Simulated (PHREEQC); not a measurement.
Part of a PHREEQC output (ion-association model, phreeqc.dat) (species under 1e-09 mol/kgw left out):

```
Initial solution 1.

-----------------------------Solution composition------------------------------

	Elements           Molality       Moles

	Al                2.300e-04   2.300e-04
	C(4)              1.000e-01   1.000e-01
	K                 5.300e-02   5.300e-02
	Na                2.002e-01   2.002e-01

----------------------------Description of solution----------------------------

                                       pH  =  12.558      Charge balance
                                       pe  =   4.000
    Specific Conductance (µS/cm,  25°C)  = 22429
                        Density (g/cm³)  =   1.01057
                               Volume (L)  =   1.00300
                        Activity of water  =   0.994
                 Ionic strength (mol/kgw)  =   2.633e-01
                       Mass of water (kg)  =   1.000e+00
                 Total alkalinity (eq/kg)  =   2.539e-01
                       Total CO2 (mol/kg)  =   1.000e-01
                       Temperature (°C)  =  25.00
                  Electrical balance (eq)  =  -2.046e-13
 Percent error, 100*(Cat-|An|)/(Cat+|An|)  =  -0.00
                               Iterations  =  13
                                  Total H  = 1.110666e+02
                                  Total O  = 5.586027e+01

----------------------------Distribution of species----------------------------

                                               Log       Log       Log    mole V
   Species          Molality    Activity  Molality  Activity     Gamma  cm³/mol

   OH-             5.313e-02   3.637e-02    -1.275    -1.439    -0.165     -3.37
   H2O             5.551e+01   9.939e-01     1.744    -0.003     0.000     18.07
Al            2.300e-04
   Al(OH)4-        2.300e-04   1.633e-04    -3.638    -3.787    -0.149     (0)
C(4)          1.000e-01
   CO3-2           5.495e-02   1.556e-02    -1.260    -1.808    -0.548     -3.33
   NaCO3-          4.492e-02   3.309e-02    -1.348    -1.480    -0.133      0.66
   HCO3-           1.258e-04   9.176e-05    -3.900    -4.037    -0.137     25.74
   NaHCO3          5.547e-06   5.894e-06    -5.256    -5.230     0.026      1.80
K             5.300e-02
   K+              5.300e-02   3.661e-02    -1.276    -1.436    -0.161      9.40
Na            2.002e-01
   Na+             1.553e-01   1.142e-01    -0.809    -0.942    -0.133     -0.85
   NaCO3-          4.492e-02   3.309e-02    -1.348    -1.480    -0.133      0.66
   NaHCO3          5.547e-06   5.894e-06    -5.256    -5.230     0.026      1.80

------------------------------Saturation indices-------------------------------

  Phase               SI** log IAP   log K(298 K,   1 atm)

  Al(OH)3(a)       -4.48      6.32   10.80  Al(OH)3
  CO2(g)           -8.77    -10.24   -1.47  CO2
  Gibbsite         -1.79      6.32    8.11  Al(OH)3
  H2(g)           -33.17    -36.27   -3.10  H2
  H2O(g)           -1.51     -0.00    1.50  H2O
  O2(g)           -16.96    -19.85   -2.89  O2

**For a gas, SI = log10(fugacity). Fugacity = pressure * phi / 1 atm.
  For ideal gases, phi = 1.
```

What share of the C does its main species hold, and what mean charge does dissolved C carry?

CO3-2 holds 55 % of the C; over all its species the charge per C is -1.55.

Precipitation was switched off in this run. Rows of some solids may be left out of the saturation table. The pe isn't typed and stays at its default of 4, so the indices of metals, sulfur and redox gases mean little.
